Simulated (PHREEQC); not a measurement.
PHREEQC input (ion-association model, phreeqc.dat):

```
SOLUTION 1
  temp 55
  units mol/kgw
  pH 7 charge
  N(5) 0.0125
  Na 0.011
  K 0.0015
END
```

Output:

```
Initial solution 1.

-----------------------------Solution composition------------------------------

	Elements           Molality       Moles

	K                 1.500e-03   1.500e-03
	N(5)              1.250e-02   1.250e-02
	Na                1.100e-02   1.100e-02

----------------------------Description of solution----------------------------

                                       pH  =   6.564      Charge balance
                                       pe  =   4.000
    Specific Conductance (µS/cm,  55°C)  = 2525
                        Density (g/cm³)  =   0.98636
                               Volume (L)  =   1.01493
                        Activity of water  =   1.000
                 Ionic strength (mol/kgw)  =   1.250e-02
                       Mass of water (kg)  =   1.000e+00
                 Total alkalinity (eq/kg)  =   1.788e-14
                       Temperature (°C)  =  55.00
                  Electrical balance (eq)  =  -2.083e-11
 Percent error, 100*(Cat-|An|)/(Cat+|An|)  =  -0.00
                               Iterations  =   3
                                  Total H  = 1.110124e+02
                                  Total O  = 5.554372e+01

----------------------------Distribution of species----------------------------

                                               Log       Log       Log    mole V
   Species          Molality    Activity  Molality  Activity     Gamma  cm³/mol

   OH-             3.030e-07   2.679e-07    -6.519    -6.572    -0.053     -3.74
   H+              3.030e-07   2.731e-07    -6.519    -6.564    -0.045      0.00
   H2O             5.551e+01   9.996e-01     1.744    -0.000     0.000     18.28
H(0)          8.025e-25
   H2              4.012e-25   4.024e-25   -24.397   -24.395     0.001     28.58
K             1.500e-03
   K+              1.500e-03   1.327e-03    -2.824    -2.877    -0.053      9.75
N(5)          1.250e-02
   NO3-            1.250e-02   1.103e-02    -1.903    -1.957    -0.054     31.48
Na            1.100e-02
   Na+             1.100e-02   9.772e-03    -1.959    -2.010    -0.051     -0.28
   NaOH            2.611e-19   2.619e-19   -18.583   -18.582     0.001     (0)
O(0)          3.212e-35
   O2              1.606e-35   1.611e-35   -34.794   -34.793     0.001     32.16

------------------------------Saturation indices-------------------------------

  Phase               SI** log IAP   log K(328 K,   1 atm)

  H2(g)           -21.26    -24.40   -3.14  H2
  H2O(g)           -0.81     -0.00    0.81  H2O
  O2(g)           -31.74    -34.79   -3.05  O2

**For a gas, SI = log10(fugacity). Fugacity = pressure * phi / 1 atm.
  For ideal gases, phi = 1.
```

This is a speciation only: nothing precipitates in the calculation. Species that the database lacks are ignored. At this temperature some constants are extrapolated from 25 °C, and those without enthalpy data are left unchanged. Rows of some solids may be left out of the saturation table. The pe isn't typed and stays at its default of 4, so the indices of metals, sulfur and redox gases mean little. Solids whose constants lack an enthalpy keep their 25 °C log K in the table.
